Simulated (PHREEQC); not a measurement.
PHREEQC input (ion-association model, wateq4f.dat):

```
SOLUTION 1
  temp 20
  units mmol/kgw
  pH 2.95
  pe 11
  Na 83.3
  K 5.6
  Ca 0.336
  Mg 6.43
  Cl 41.9
  S(6) 33.3
  Sr 2.51
  Zn 0.0424
  Cu(2) 0.785
  Li 0.0871
  Fe(3) 0.0196
END
```

Output (species under 1e-08 mol/kgw left out):

```
Initial solution 1.

-----------------------------Solution composition------------------------------

	Elements           Molality       Moles

	Ca                3.360e-04   3.360e-04
	Cl                4.190e-02   4.190e-02
	Cu(2)             7.850e-04   7.850e-04
	Fe(3)             1.960e-05   1.960e-05
	K                 5.600e-03   5.600e-03
	Li                8.710e-05   8.710e-05
	Mg                6.430e-03   6.430e-03
	Na                8.330e-02   8.330e-02
	S(6)              3.330e-02   3.330e-02
	Sr                2.510e-03   2.510e-03
	Zn                4.240e-05   4.240e-05

----------------------------Description of solution----------------------------

                                       pH  =   2.950
                                       pe  =  11.000
                        Activity of water  =   0.997
                 Ionic strength (mol/kgw)  =   1.286e-01
                       Mass of water (kg)  =   1.000e+00
                 Total alkalinity (eq/kg)  =  -2.512e-03
                       Temperature (°C)  =  20.00
                  Electrical balance (eq)  =   3.225e-03
 Percent error, 100*(Cat-|An|)/(Cat+|An|)  =   1.65
                               Iterations  =   8
                                  Total H  = 1.110149e+02
                                  Total O  = 5.563942e+01

----------------------------Distribution of species----------------------------

                                               Log       Log       Log    mole V
   Species          Molality    Activity  Molality  Activity     Gamma  cm³/mol

   H+              1.374e-03   1.122e-03    -2.862    -2.950    -0.088      0.00
   H2O             5.551e+01   9.971e-01     1.744    -0.001     0.000     18.05
Ca            3.360e-04
   Ca+2            2.123e-04   7.785e-05    -3.673    -4.109    -0.436     (0)
   CaSO4           1.227e-04   1.264e-04    -3.911    -3.898     0.013     (0)
   CaHSO4+         1.018e-06   7.828e-07    -5.992    -6.106    -0.114     (0)
Cl            4.190e-02
   Cl-             4.188e-02   3.129e-02    -1.378    -1.505    -0.127     (0)
   CuCl+           1.562e-05   1.176e-05    -4.806    -4.930    -0.123     (0)
   ZnCl+           7.556e-07   5.687e-07    -6.122    -6.245    -0.123     (0)
   FeCl+2          2.979e-07   1.040e-07    -6.526    -6.983    -0.457     (0)
   CuCl2           1.816e-07   1.870e-07    -6.741    -6.728     0.013     (0)
   FeCl2+          2.222e-08   1.709e-08    -7.653    -7.767    -0.114     (0)
   ZnCl2           1.773e-08   1.826e-08    -7.751    -7.738     0.013     (0)
Cu(2)         7.850e-04
   Cu+2            4.769e-04   1.791e-04    -3.322    -3.747    -0.425     (0)
   CuSO4           2.923e-04   3.011e-04    -3.534    -3.521     0.013     (0)
   CuCl+           1.562e-05   1.176e-05    -4.806    -4.930    -0.123     (0)
   CuCl2           1.816e-07   1.870e-07    -6.741    -6.728     0.013     (0)
Fe(3)         1.960e-05
   FeSO4+          1.406e-05   1.081e-05    -4.852    -4.966    -0.114     (0)
   Fe(SO4)2-       2.571e-06   1.978e-06    -5.590    -5.704    -0.114     (0)
   FeOH+2          1.575e-06   5.501e-07    -5.803    -6.260    -0.457     (0)
   Fe+3            8.034e-07   1.293e-07    -6.095    -6.888    -0.793     (0)
   FeCl+2          2.979e-07   1.040e-07    -6.526    -6.983    -0.457     (0)
   Fe(OH)2+        1.723e-07   1.335e-07    -6.764    -6.875    -0.111     (0)
   FeHSO4+2        9.332e-08   3.267e-08    -7.030    -7.486    -0.456     (0)
   FeCl2+          2.222e-08   1.709e-08    -7.653    -7.767    -0.114     (0)
K             5.600e-03
   K+              5.319e-03   3.974e-03    -2.274    -2.401    -0.127     (0)
   KSO4-           2.814e-04   2.180e-04    -3.551    -3.662    -0.111     (0)
Li            8.710e-05
   Li+             8.392e-05   6.569e-05    -4.076    -4.183    -0.106     (0)
   LiSO4-          3.182e-06   2.446e-06    -5.497    -5.612    -0.114     (0)
Mg            6.430e-03
   Mg+2            3.885e-03   1.494e-03    -2.411    -2.826    -0.415     (0)
   MgSO4           2.545e-03   2.622e-03    -2.594    -2.581     0.013     (0)
Na            8.330e-02
   Na+             8.001e-02   6.158e-02    -1.097    -1.211    -0.114     (0)
   NaSO4-          3.291e-03   2.549e-03    -2.483    -2.594    -0.111     (0)
S(6)          3.330e-02
   SO4-2           2.472e-02   8.531e-03    -1.607    -2.069    -0.462     (0)
   NaSO4-          3.291e-03   2.549e-03    -2.483    -2.594    -0.111     (0)
   MgSO4           2.545e-03   2.622e-03    -2.594    -2.581     0.013     (0)
   HSO4-           1.099e-03   8.363e-04    -2.959    -3.078    -0.119     (0)
   SrSO4           9.026e-04   9.298e-04    -3.044    -3.032     0.013     (0)
   CuSO4           2.923e-04   3.011e-04    -3.534    -3.521     0.013     (0)
   KSO4-           2.814e-04   2.180e-04    -3.551    -3.662    -0.111     (0)
   CaSO4           1.227e-04   1.264e-04    -3.911    -3.898     0.013     (0)
   ZnSO4           1.577e-05   1.625e-05    -4.802    -4.789     0.013     (0)
   FeSO4+          1.406e-05   1.081e-05    -4.852    -4.966    -0.114     (0)
   Zn(SO4)2-2      3.347e-06   1.172e-06    -5.475    -5.931    -0.456     (0)
   LiSO4-          3.182e-06   2.446e-06    -5.497    -5.612    -0.114     (0)
   Fe(SO4)2-       2.571e-06   1.978e-06    -5.590    -5.704    -0.114     (0)
   CaHSO4+         1.018e-06   7.828e-07    -5.992    -6.106    -0.114     (0)
   FeHSO4+2        9.332e-08   3.267e-08    -7.030    -7.486    -0.456     (0)
Sr            2.510e-03
   Sr+2            1.607e-03   5.934e-04    -2.794    -3.227    -0.433     (0)
   SrSO4           9.026e-04   9.298e-04    -3.044    -3.032     0.013     (0)
Zn            4.240e-05
   Zn+2            2.250e-05   8.449e-06    -4.648    -5.073    -0.425     (0)
   ZnSO4           1.577e-05   1.625e-05    -4.802    -4.789     0.013     (0)
   Zn(SO4)2-2      3.347e-06   1.172e-06    -5.475    -5.931    -0.456     (0)
   ZnCl+           7.556e-07   5.687e-07    -6.122    -6.245    -0.123     (0)
   ZnCl2           1.773e-08   1.826e-08    -7.751    -7.738     0.013     (0)

------------------------------Saturation indices-------------------------------

  Phase               SI** log IAP   log K(293 K,   1 atm)

  Antlerite        -9.81     -1.52    8.29  Cu3(OH)4SO4
  Atacamite        -7.73     -0.15    7.57  Cu2(OH)3Cl
  Bianchite        -5.39     -7.15   -1.76  ZnSO4:6H2O
  Brochantite     -14.70      0.64   15.34  Cu4(OH)6SO4
  Brucite         -14.11      3.07   17.18  Mg(OH)2
  Celestite         1.33     -5.30   -6.62  SrSO4
  Chalcanthite     -3.16     -5.82   -2.66  CuSO4:5H2O
  Cu(OH)2          -6.68      2.15    8.83  Cu(OH)2
  CuOCuSO4        -15.64     -3.66   11.97  CuO:CuSO4
  CuSO4            -9.05     -5.82    3.24  CuSO4
  Epsomite         -2.73     -4.90   -2.18  MgSO4:7H2O
  Fe(OH)2.7Cl.3     3.66      0.62   -3.04  Fe(OH)2.7Cl0.3
  Fe(OH)3(a)       -2.93      1.96    4.89  Fe(OH)3
  Goethite          2.78      1.96   -0.82  FeOOH
  Goslarite        -5.15     -7.15   -2.00  ZnSO4:7H2O
  Gypsum           -1.60     -6.18   -4.58  CaSO4:2H2O
  H2(g)           -27.90    -31.03   -3.13  H2
  H2O(g)           -1.64     -0.00    1.64  H2O
  Halite           -4.29     -2.72    1.57  NaCl
  Hematite          7.54      3.92   -3.62  Fe2O3
  Jarosite(ss)      0.24     -9.59   -9.83  (K0.77Na0.03H0.2)Fe3(SO4)2(OH)6
  Jarosite-K       -0.69     -9.51   -8.82  KFe3(SO4)2(OH)6
  Jarosite-Na      -3.49     -8.32   -4.83  NaFe3(SO4)2(OH)6
  JarositeH        -5.36    -10.06   -4.70  (H3O)Fe3(SO4)2(OH)6
  Langite         -16.65      0.63   17.29  Cu4(OH)6SO4:H2O
  Maghemite        -2.47      3.92    6.39  Fe2O3
  Melanothallite  -10.64     -6.76    3.88  CuCl2
  Mirabilite       -3.15     -4.50   -1.35  Na2SO4:10H2O
  O2(g)           -29.11    -31.97   -2.85  O2
  Portlandite     -21.40      1.79   23.19  Ca(OH)2
  Tenorite         -5.66      2.15    7.81  CuO
  Thenardite       -4.32     -4.49   -0.17  Na2SO4
  Zincite(c)      -10.59      0.83   11.41  ZnO
  Zincosite       -10.39     -7.14    3.25  ZnSO4
  Zn(OH)2-a       -11.63      0.82   12.45  Zn(OH)2
  Zn(OH)2-b       -10.93      0.82   11.75  Zn(OH)2
  Zn(OH)2-c       -11.38      0.82   12.20  Zn(OH)2
  Zn(OH)2-e       -10.68      0.82   11.50  Zn(OH)2
  Zn(OH)2-g       -10.89      0.82   11.71  Zn(OH)2
  Zn2(OH)2SO4     -13.82     -6.32    7.50  Zn2(OH)2SO4
  Zn2(OH)3Cl      -18.00     -2.80   15.20  Zn2(OH)3Cl
  Zn3O(SO4)2      -33.25    -13.46   19.80  ZnO:2ZnSO4
  Zn4(OH)6SO4     -33.07     -4.67   28.40  Zn4(OH)6SO4
  Zn5(OH)8Cl2     -43.28     -4.78   38.50  Zn5(OH)8Cl2
  ZnCl2           -15.33     -8.08    7.25  ZnCl2
  ZnMetal         -53.29    -27.07   26.22  Zn
  ZnO(a)          -10.48      0.83   11.31  ZnO
  ZnSO4:H2O        -6.71     -7.14   -0.44  ZnSO4:H2O

**For a gas, SI = log10(fugacity). Fugacity = pressure * phi / 1 atm.
  For ideal gases, phi = 1.
```

Precipitation was switched off in this run. Saturation is exceeded, for instance for Celestite, Hematite (slow to form); the values hold only as long as no solid forms. Species that the database lacks are ignored. Rows of some solids may be left out of the saturation table.
